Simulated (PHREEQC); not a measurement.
Part of a PHREEQC output (ion-association model, phreeqc.dat) (species under 1e-09 mol/kgw left out):

```
Initial solution 1.

-----------------------------Solution composition------------------------------

	Elements           Molality       Moles

	Na                5.000e-01   5.000e-01
	S(6)              2.500e-01   2.500e-01

----------------------------Description of solution----------------------------

                                       pH  =   7.621      Charge balance
                                       pe  =   4.000
    Specific Conductance (µS/cm,   3°C)  = 16713
                        Density (g/cm³)  =   1.03266
                               Volume (L)  =   1.00276
                        Activity of water  =   0.988
                 Ionic strength (mol/kgw)  =   6.102e-01
                       Mass of water (kg)  =   1.000e+00
                 Total alkalinity (eq/kg)  =  -1.384e-16
                       Temperature (°C)  =   3.20
                  Electrical balance (eq)  =   4.862e-13
 Percent error, 100*(Cat-|An|)/(Cat+|An|)  =   0.00
                               Iterations  =   5
                                  Total H  = 1.110124e+02
                                  Total O  = 5.650622e+01

----------------------------Distribution of species----------------------------

                                               Log       Log       Log    mole V
   Species          Molality    Activity  Molality  Activity     Gamma  cm³/mol

   OH-             1.037e-07   6.486e-08    -6.984    -7.188    -0.204     -4.49
   H+              3.138e-08   2.396e-08    -7.503    -7.621    -0.117      0.00
   H2O             5.551e+01   9.884e-01     1.744    -0.005     0.000     18.02
Na            5.000e-01
   Na+             4.301e-01   3.122e-01    -0.366    -0.506    -0.139     -1.99
   NaSO4-          6.991e-02   4.810e-02    -1.155    -1.318    -0.162     20.36
S(6)          2.500e-01
   SO4-2           1.801e-01   3.568e-02    -0.745    -1.448    -0.703     11.98
   NaSO4-          6.991e-02   4.810e-02    -1.155    -1.318    -0.162     20.36
   HSO4-           7.234e-08   5.413e-08    -7.141    -7.267    -0.126     38.49

------------------------------Saturation indices-------------------------------

  Phase               SI** log IAP   log K(276 K,   1 atm)

  H2(g)           -23.26    -26.29   -3.03  H2
  H2O(g)           -2.12     -0.01    2.11  H2O
  O2(g)           -44.71    -47.40   -2.70  O2

**For a gas, SI = log10(fugacity). Fugacity = pressure * phi / 1 atm.
  For ideal gases, phi = 1.
```

Task: What share of the S does its main species hold, and what mean charge does dissolved S carry?

Result: SO4-2 holds 72 % of the S; over all its species the charge per S is -1.72.

This is a speciation only: nothing precipitates in the calculation. Away from 25 °C the constants follow the database's enthalpies or fits; those with neither stay at their 25 °C values. Rows of some solids may be left out of the saturation table. The pe isn't typed and stays at its default of 4, so the indices of metals, sulfur and redox gases mean little. Solids whose constants lack an enthalpy keep their 25 °C log K in the table.
